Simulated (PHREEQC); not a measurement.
PHREEQC input (ion-association model, wateq4f.dat):

```
SOLUTION_MASTER_SPECIES
  An  An-  0  An  62.0  # stands for a non-complexing anion
SOLUTION_SPECIES
  An- = An-
    -log_k 0
    -gamma 3.0 0
PHASES
  Fix_H+
    H+ = H+
    -log_k 0
SOLUTION 1
  temp 25
  units mmol/kgw
  pH 7 charge
  Cl 0.00138
  Cd 0.00069
  Na 5
  An 5
END
SELECTED_OUTPUT 1
  -reset false
  -pH true
  -pe true
  -ionic_strength true
  -water true
  -totals Cd Cl Na
  -molalities Hfo_wOH Hfo_wOH2+ Hfo_wO- Hfo_sOH Hfo_sOH2+ Hfo_sO- Hfo_sOCd+ Hfo_wOCd+
  -saturation_indices Cd(OH)2 CdOHCl Halite
USER_PUNCH 1
  -headings sigma psi
  10 PUNCH EDL("sigma", "Hfo"), EDL("psi", "Hfo")
PRINT
  -reset false
USE solution 1
SURFACE 1
  Hfo_wOH 0.000516854 600 0.23
  Hfo_sOH 1.29213e-05
EQUILIBRIUM_PHASES 1
  Fix_H+ -3 HAn 10
    -force_equality true
  O2(g) -0.68 10
END
# ... the last block is repeated for the other 16 points of pH, with NaOH or the acid as the point needs
```

Selected output (columns that matter, 9 of 17 rows; pH added in front):

```
pH	mu	Cd	Na	m_Hfo_wOH	m_Hfo_wOH2+	m_Hfo_wO-	m_Hfo_sOH	m_Hfo_sOH2+	m_Hfo_sO-	si_Cd(OH)2	si_CdOHCl	si_Halite	sigma	psi
3	0.0062975	6.9e-07	0.005	9.2464e-05	0.00042393	4.6201e-07	2.3116e-06	1.0598e-05	1.155e-08	-13.957	-12.725	-9.8163	0.3035	0.21466
4	0.0052404	6.8995e-07	0.005	0.00025008	0.00026129	5.483e-06	6.2519e-06	6.5323e-06	1.3707e-07	-11.946	-11.71	-9.8105	0.18334	0.1935
5	0.0050775	6.8716e-07	0.005	0.0003517	0.0001457	1.9448e-05	8.7906e-06	3.6418e-06	4.861e-07	-9.9457	-10.709	-9.8095	0.090489	0.15811
6	0.0050296	5.5019e-07	0.005	0.00038821	9.0487e-05	3.8155e-05	9.602e-06	2.2381e-06	9.4372e-07	-8.0417	-9.8052	-9.8092	0.037595	0.11373
7	0.0050092	3.5152e-08	0.005	0.00039582	6.9021e-05	5.2001e-05	9.4028e-06	1.6396e-06	1.2353e-06	-7.2363	-9.9997	-9.8091	0.012641	0.062026
8	0.0050017	4.2639e-10	0.005001	0.00039674	6.0431e-05	5.967e-05	9.3985e-06	1.4316e-06	1.4135e-06	-7.155	-10.918	-9.809	0.0010271	0.0063443
9	0.0050189	5.1249e-12	0.0050256	0.00039614	5.3479e-05	6.7223e-05	9.384e-06	1.2668e-06	1.5924e-06	-7.1016	-11.865	-9.807	-0.0093554	-0.049711
10	0.0051313	1.2352e-13	0.005153	0.00039089	4.1402e-05	8.4546e-05	9.2597e-06	9.8076e-07	2.0028e-06	-6.9904	-12.754	-9.7967	-0.0304	-0.10263
11	0.0061483	4.8132e-14	0.0062062	0.00035945	2.1834e-05	0.00013556	8.5147e-06	5.1721e-07	3.2112e-06	-6.7126	-13.479	-9.7217	-0.080923	-0.14751
```

The oxide is taken as insoluble; below pH 4 it would dissolve.
